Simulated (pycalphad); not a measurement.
All values are pycalphad results on the COST 507 light-alloy database (1999) (1 atm), not direct measurements. The data set is of 1999 and partly superseded. Phase fractions are per mole of atoms.

Q: Give the equilibrium state of Si-10.22Mn (at.%) at 1150 K.

A: 
```
T = 1150.00 K, P = 101325 Pa, N = 1 mol of atoms
G = -46443 J/mol, H = 15004 J/mol, S = 53.43 J/(mol K)  (SER reference)
chemical potentials (J/mol): Si -37765, Mn -122679
phase             fraction      x(Si)      x(Mn)
DIAMOND_A4          0.7213     1.0000       none
MN11SI19            0.2787     0.6333     0.3667
```

Q: Give the equilibrium state of Si-10.22Mn (at.%) at 1550 K.

A: DIAMOND_A4, fraction 0.535, with no Mn at.%; LIQUID, fraction 0.465, with 22.0 Mn at.%.

Database names, with the compositions (at.%) that they take in these runs: MN11SI19: Si 63 Mn 37. DIAMOND_A4 is diamond (Si). An entry "none" or "no" means that the model of the phase leaves that element out.
